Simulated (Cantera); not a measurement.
An isothermal, constant-pressure homogeneous reactor starts with 0.355 % C2H6, 1.08 % O2, 98.6 % N2, equivalence ratio 1.1, at 1425 K and 88000 Pa.

Cantera simulation using GRI-Mech 3.0 (53 species, 325 reactions); the numbers are that mechanism's predictions, not measurements.

x: mole fraction; the columns are a selection and need not sum to one.

```csv
t (s),x C2H6,x O2,x O,x C2H,x C2H2
9.00e-6,0.00354,0.0108,3.99e-9,<1e-12,<1e-12
6.17e-5,0.00349,0.0108,___,<1e-12,___
0.000423,0.000835,0.00966,9.53e-6,1.47e-8,0.000180
0.00290,<1e-12,0.000698,0.000248,<1e-12,<1e-12
0.0198,<1e-12,2.88e-5,8.18e-6,<1e-12,<1e-12
0.136,<1e-12,3.41e-7,9.36e-8,<1e-12,<1e-12
0.932,<1e-12,___,9.33e-10,<1e-12,<1e-12
6.39,<1e-12,9.86e-11,2.83e-11,<1e-12,<1e-12
43.8,<1e-12,4.14e-11,1.29e-11,<1e-12,<1e-12
300,<1e-12,2.52e-11,7.86e-12,<1e-12,<1e-12
```

Q: Fill in the missing entries.

A: 
- 6.17e-5, x O: 3.07e-7
- 6.17e-5, x C2H2: 5.43e-9
- 0.932, x O2: 3.70e-9
